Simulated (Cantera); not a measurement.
Charge: 1 mol CH₂F₂, equilibrated at 1698.15 K and 74000 Pa.

Method: chemical equilibrium by Gibbs-energy minimisation in Cantera with the NASA 1993 tables (ideal gas, pure condensed phases). Candidate condensed phases: C, C₆H₆, C₇H₈, C₈H₁₈; 95 gas species. Rates play no part.

Base state: HF 1.000, H₂ 3.14e-5, CF₄ 1.38e-5 (mole fractions); condensed: C(graphite).

**Question.** What changes in the equilibrium state with this change: CH₂F₂ replaced by CHF₃?

**Answer.** 
```json
[
 {"species": "HF", "before": "1.000", "after": "0.666"},
 {"species": "CF₄", "before": "1.38e-5", "after": "0.333"},
 {"species": "CF₂", "before": "2.50e-6", "after": "0.000389"},
 {"species": "CF₃", "before": "6.37e-8", "after": "0.000123"},
 {"species": "H₂", "before": "3.14e-5", "after": "8.98e-8"},
 {"species": "C(graphite), mol", "before": "1.000", "after": "0.500"}
]
```
Gases not in the tables: C₂F₆ and larger saturated fluorocarbons.
